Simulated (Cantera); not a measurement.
Input: 1 mol CH3SiH3, a varied amount of CH4, 9.9 mol H2, at 29.0 mbar.

Equilibrium computed with Cantera from the NASA thermochemical tables; the gas is ideal and each condensed phase is pure. Candidate condensed phases: C, C6H6, C7H8, C8H18, Si, SiC; 87 gas species. The feed counts by its element totals alone. Equilibrium is a limit: real reactors are often held back by kinetics, nucleation or transport.

### Question
What condenses at these points (T in K, n(CH4) in mol): (2200, 0.032); (2050, 0.025); (2000, 0.11); (2050, 0.02); (2250, 0.067)?

### Answer
```tsv
T (K)	n(CH4) in mol	condensed phases	Si condensed (%)
2200	0.032	SiC	97.4
2050	0.025	SiC	99.7
2000	0.11	C + SiC	99.9
2050	0.02	SiC	99.7
2250	0.067	C + SiC	95.4
```
